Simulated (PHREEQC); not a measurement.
HCl is added in steps, without added water, to 1 kg of water holding 0.0011 mol/kgw Na3PO4 and 0.00017 mol/kgw NaI, at 25 °C. Oxygen alone is held at its pressure in air (log pO2 = -0.68). No CO2 enters from the air. Solids allowed: Halite. Others were left out.

Base run: PHREEQC, ion-association model, wateq4f.dat. Each further column changes one thing. The table gives HPO4-2 (mol/kgw).

| HCl added (mol) | base | Davies equation for every ion | all activity coefficients set to 1 | Debye-Hückel limiting law | metal-ligand complexes left out |
|---|---|---|---|---|---|
| 0 | 0.00103 | 0.00103 | 0.00104 | 0.00103 | 0.00104 |
| 0.0012 | 0.000993 | 0.000993 | 0.000992 | 0.000994 | 0.000998 |
| 0.0021 | 0.000100 | 0.000100 | 0.000100 | 0.000100 | 0.000101 |
| 0.0033 | 8.19e-8 | 8.27e-8 | 6.21e-8 | 8.49e-8 | 8.19e-8 |
| 0.0045 | 3.55e-8 | 3.59e-8 | 2.57e-8 | 3.72e-8 | 3.55e-8 |
| 0.0054 | 2.38e-8 | 2.42e-8 | 1.67e-8 | 2.52e-8 | 2.38e-8 |
| 0.0066 | 1.60e-8 | 1.63e-8 | 1.08e-8 | 1.71e-8 | 1.60e-8 |
| 0.0075 | 1.26e-8 | 1.28e-8 | 8.24e-9 | 1.36e-8 | 1.26e-8 |
| 0.0087 | 9.59e-9 | 9.82e-9 | 6.07e-9 | 1.05e-8 | 9.59e-9 |
| 0.0099 | 7.62e-9 | 7.83e-9 | 4.67e-9 | 8.42e-9 | 7.62e-9 |
| 0.0108 | 6.55e-9 | 6.74e-9 | 3.92e-9 | 7.30e-9 | 6.55e-9 |
| 0.012 | 5.45e-9 | 5.63e-9 | 3.17e-9 | 6.15e-9 | 5.45e-9 |

H3PO4, which wateq4f.dat lacks, is added to it with the constant of phreeqc.dat.
